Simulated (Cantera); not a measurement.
Cantera run, input and output.

```python
import numpy as np
import cantera as ct

gas = ct.Solution("gri30.yaml")
gas.TPX = 2025, 450000, {'CH4': 1, 'CO2': 4.5, 'N2': 0.43}
inlet = ct.Reservoir(gas, clone=True)

reactor = ct.IdealGasConstPressureReactor(gas, energy="off", clone=False)
exhaust = ct.Reservoir(gas, clone=True)
tau = [4.9, 2.4, 1.2, 0.56, 0.27, 0.13, 0.065, 0.032, 0.016, 0.0076, 0.0037][0]
for a, b in ((inlet, reactor), (reactor, exhaust)):
    ct.MassFlowController(a, b, mdot=lambda t: reactor.mass / tau)
net = ct.ReactorNet([reactor])
show = ['CH4', 'CO2', 'CH2O', 'CO', 'CH2', 'H2O2', 'HCO']

rows = []
print(f"{'tau/s':>10s}{'T/K':>9s}" + "".join(f"{s:>11s}" for s in show))
for tau in [4.9, 2.4, 1.2, 0.56, 0.27, 0.13, 0.065, 0.032, 0.016, 0.0076, 0.0037]:
    net.initial_time = 0.0
    net.advance(30 * tau)
    before = gas.X
    net.advance(40 * tau)
    drift = np.max(np.abs(gas.X - before) / (gas.X + 1e-9))
    rows.append([gas.T, *gas[show].X, drift])
    print(f"{tau:10.3e}{gas.T:9.1f}" + "".join(f"{x:11.3e}" for x in gas[show].X))
```

It prints:

```
     tau/s      T/K        CH4        CO2       CH2O         CO        CH2       H2O2        HCO
 4.900e+00   2025.0  1.482e-05  2.566e-01  1.151e-07  4.369e-01  3.146e-09  3.351e-10  1.520e-07
 2.400e+00   2025.0  3.155e-05  2.566e-01  1.816e-07  4.368e-01  6.438e-09  3.206e-10  1.489e-07
 1.200e+00   2025.0  6.604e-05  2.567e-01  3.152e-07  4.367e-01  1.289e-08  3.048e-10  1.456e-07
 5.600e-01   2025.0  1.470e-04  2.570e-01  6.233e-07  4.365e-01  2.757e-08  2.904e-10  1.430e-07
 2.700e-01   2025.0  3.077e-04  2.575e-01  1.235e-06  4.361e-01  5.662e-08  2.818e-10  1.427e-07
 1.300e-01   2025.0  6.234e-04  2.585e-01  2.451e-06  4.352e-01  1.150e-07  2.777e-10  1.452e-07
 6.500e-02   2025.0  1.170e-03  2.606e-01  4.624e-06  4.332e-01  2.210e-07  2.772e-10  1.513e-07
 3.200e-02   2025.0  2.115e-03  2.650e-01  8.609e-06  4.288e-01  4.193e-07  2.800e-10  1.628e-07
 1.600e-02   2025.0  3.551e-03  2.736e-01  1.534e-05  4.196e-01  7.555e-07  2.874e-10  1.815e-07
 7.600e-03   2025.0  5.781e-03  2.915e-01  2.769e-05  4.001e-01  1.345e-06  3.024e-10  2.140e-07
 3.700e-03   2025.0  8.782e-03  3.211e-01  4.770e-05  3.674e-01  2.189e-06  3.216e-10  2.649e-07
```

Computed with Cantera and GRI-Mech 3.0 (53 species, 325 reactions).
